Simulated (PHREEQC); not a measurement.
Part of a PHREEQC output (ion-association model, wateq4f.dat) (species under 1e-09 mol/kgw left out):

```
Initial solution 1.

-----------------------------Solution composition------------------------------

	Elements           Molality       Moles

	C(4)              4.250e-03   4.250e-03
	K                 1.000e-04   1.000e-04
	Na                2.600e-01   2.600e-01

----------------------------Description of solution----------------------------

                                       pH  =  11.704      Charge balance
                                       pe  =   4.000
                        Activity of water  =   0.991
                 Ionic strength (mol/kgw)  =   2.564e-01
                       Mass of water (kg)  =   1.000e+00
                 Total alkalinity (eq/kg)  =   2.601e-01
                       Total CO2 (mol/kg)  =   4.250e-03
                       Temperature (°C)  =  87.00
                  Electrical balance (eq)  =  -2.609e-15
 Percent error, 100*(Cat-|An|)/(Cat+|An|)  =  -0.00
                               Iterations  =  10
                                  Total H  = 1.112640e+02
                                  Total O  = 5.577057e+01

----------------------------Distribution of species----------------------------

                                               Log       Log       Log    mole V
   Species          Molality    Activity  Molality  Activity     Gamma  cm³/mol

   OH-             2.516e-01   1.649e-01    -0.599    -0.783    -0.184     (0)
   H2O             5.551e+01   9.913e-01     1.744    -0.004     0.000     18.63
C(4)          4.250e-03
   NaCO3-          3.990e-03   2.808e-03    -2.399    -2.552    -0.153     (0)
   CO3-2           2.576e-04   6.323e-05    -3.589    -4.199    -0.610     (0)
   HCO3-           2.402e-06   1.690e-06    -5.620    -5.772    -0.153     (0)
   NaHCO3          1.605e-07   1.703e-07    -6.794    -6.769     0.026     (0)
K             1.000e-04
   K+              1.000e-04   6.611e-05    -4.000    -4.180    -0.180     (0)
Na            2.600e-01
   Na+             2.560e-01   1.792e-01    -0.592    -0.747    -0.155     (0)
   NaCO3-          3.990e-03   2.808e-03    -2.399    -2.552    -0.153     (0)
   NaHCO3          1.605e-07   1.703e-07    -6.794    -6.769     0.026     (0)
O(0)          1.028e-06
   O2              5.139e-07   5.451e-07    -6.289    -6.263     0.026     (0)

------------------------------Saturation indices-------------------------------

  Phase               SI** log IAP   log K(360 K,   1 atm)

  CO2(g)           -9.18    -11.11   -1.93  CO2
  H2(g)           -31.41    -34.78   -3.37  H2
  H2O(g)           -0.19     -0.00    0.18  H2O
  Nahcolite        -6.44     -6.52   -0.08  NaHCO3
  Natron           -6.41     -5.73    0.68  Na2CO3:10H2O
  O2(g)            -3.15     -6.26   -3.11  O2
  Thermonatrite    -5.47     -5.70   -0.23  Na2CO3:H2O
  Trona            -9.15    -12.22   -3.07  NaHCO3:Na2CO3:2H2O

**For a gas, SI = log10(fugacity). Fugacity = pressure * phi / 1 atm.
  For ideal gases, phi = 1.
```

### Question
What share of the C does its main species hold, and what mean charge does dissolved C carry?

### Answer
NaCO3- holds 94 % of the C; over all its species the charge per C is -1.06.

No solid was allowed to form. At this temperature some constants are extrapolated from 25 °C, and those without enthalpy data are left unchanged. Rows of some solids may be left out of the saturation table. The pe isn't typed and stays at its default of 4, so the indices of metals, sulfur and redox gases mean little. Solids whose constants lack an enthalpy keep their 25 °C log K in the table.
